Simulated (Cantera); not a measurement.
**Thermodynamics of silicon oxide and oxynitride deposition, feed HMDSO + O2 + N2 + H2O**

Feed: 1 mol HMDSO, 0.6 mol O2, 1 mol N2, a varied amount of H2O, held at 0.0100 bar.

Cantera equilibrium calculation (NASA polynomials, part measured and part estimated; ideal gas, pure solids and liquids). Candidate condensed phases: C, C6H6, C7H8, C8H18, H2O, Si, SiC, SiO2, Si2N2O, Si3N4; 151 gas species. The feed counts by its element totals alone. N2 is the only nitrogen source here; it is nearly inert below about 1500 K, so the nitride shown seldom forms there in practice. Mutual solubility and eutectic melting of coexisting phases are not modelled. The tables hold silica as quartz up to 1696 K and as liquid above; real silica turns to tridymite and cristobalite and melts near 1996 K. Equilibrium is a limit: real reactors are often held back by kinetics, nucleation or transport.

Task: Map the stable condensed phases over T = 1400, 1450, 1500, 1550, 1600, 1650, 1700, 1750, 1800 K and n(H2O) in mol = 0.77, 1.1, 1.5, 2.1, 2.9, 4.1, 5.7, 7.9, 11, 15.

Result: 
```
T in K \ n(H2O) in mol
         0.77  1.1  1.5  2.1  2.9  4.1  5.7  7.9   11   15
   1800     A    A    A    B    B    B    B    C    C    C
   1750     A    A    A    B    B    B    B    C    C    C
   1700     A    A    A    B    B    B    B    C    C    C
   1650     A    A    A    B    B    D    E    C    C    C
   1600     A    A    A    B    D    D    F    C    C    C
   1550     A    A    A    D    D    D    F    C    C    C
   1500     A    A    A    D    D    D    F    C    C    C
   1450     G    G    G    G    G    D    F    C    C    C
   1400     G    G    G    G    G    G    F    C    C    C
```
A: C + SiC; B: SiC; C: SiO2; D: SiC + Si2N2O; E: Si2N2O; F: SiO2 + Si2N2O; G: C + SiC + Si2N2O.
